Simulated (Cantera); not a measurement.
# Stirred combustor or abatement burner

A perfectly stirred reactor is fed with CH4 : O2 : N2 = 1 : 1.18 : 4.42 (molar parts), equivalence ratio 1.7, at 9.87 atm; it is adiabatic with a 400 K inlet, and is followed from long to short residence time, starting on the burning branch (τ in s: 0.39, 0.18, 0.085, 0.04, 0.019, 0.0086, 0.004, 0.0019, 0.00088, 0.00041, 0.00019, 9e-05, 4.2e-05).

Computed with Cantera and GRI-Mech 3.0 (53 species, 325 reactions).

```csv
τ (s),T (K),x CH4,x O2,x CH2CO,x OH,x H2O,x H2O2,x CO2
0.39,1859,0.00326,4.63e-5,2.09e-6,6.91e-6,0.156,1.82e-9,0.0343
0.18,1868,0.00457,9.34e-5,4.15e-6,8.03e-6,0.159,3.75e-9,0.0351
0.085,1877,0.00604,0.000183,7.68e-6,9.57e-6,0.163,7.52e-9,0.0361
0.040,1886,0.00772,0.000355,1.37e-5,1.17e-5,0.167,1.51e-8,0.0372
0.019,1894,0.00955,0.000676,2.38e-5,1.44e-5,0.171,2.97e-8,0.0382
0.0086,1899,0.0117,0.00133,4.21e-5,1.80e-5,0.175,6.13e-8,0.0390
0.0040,1898,0.0141,0.00255,7.30e-5,2.20e-5,0.177,1.24e-7,0.0390
0.0019,1886,0.0169,0.00485,0.000127,2.59e-5,0.178,2.51e-7,0.0379
0.00088,1846,0.0211,0.0100,0.000244,2.78e-5,0.176,5.66e-7,0.0345
0.00041,400,0.152,0.179,<1e-12,<1e-12,<1e-12,<1e-12,<1e-12
0.00019,400,0.152,0.179,<1e-12,<1e-12,<1e-12,<1e-12,<1e-12
9.0e-5,400,0.152,0.179,<1e-12,<1e-12,<1e-12,<1e-12,<1e-12
4.2e-5,400,0.152,0.179,<1e-12,<1e-12,<1e-12,<1e-12,<1e-12
```
x: mole fraction; the columns are a selection and need not sum to one.
